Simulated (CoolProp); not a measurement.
The fluid at 403.25 K and 2.89 MPa flows at 0.88 m/s in a round tube of 4.6 mm bore and 0.25 µm roughness, fully developed (64/Re and Nu = 3.66 if laminar; Colebrook and Gnielinski if turbulent). The same conditions are run with several fluids, on thermodynamics alone (safety and materials aside).

Model: reference Helmholtz-energy equation of state of each fluid (CH2F2 (R32): Tillner-Roth 1997; R13: Platzer 1990; R507A: Lemmon 2003; CHF3 (R23): Penoncello 2003; R410A: Lemmon 2003), in CoolProp. The equations of Platzer and Polt are older, rougher fits. Blends and air are pseudo-pure fits.

Q: Rank CH2F2 (R32), R13, R507A, CHF3 (R23), R410A by Reynolds number, highest first.

A: R507A (22800), R13 (20100), R410A (15800), CHF3 (R23) (13100), CH2F2 (R32) (11400)

| fluid | Darcy friction factor | pressure drop (Pa/m) | heat-transfer coefficient (W/(m² K)) | mass flow (kg/h) |
|---|---|---|---|---|
| CH2F2 (R32) | 0.0299 | 129 | 206 | 2.69 |
| R13 | 0.0260 | 217 | 252 | 5.22 |
| R507A | 0.0252 | 218 | 342 | 5.41 |
| CHF3 (R23) | 0.0289 | 158 | 198 | 3.43 |
| R410A | 0.0276 | 167 | 245 | 3.78 |

Transport values come from each fluid's own correlations; those of CH2F2 (R32), R13 are estimates that may be off by 10 % or more.
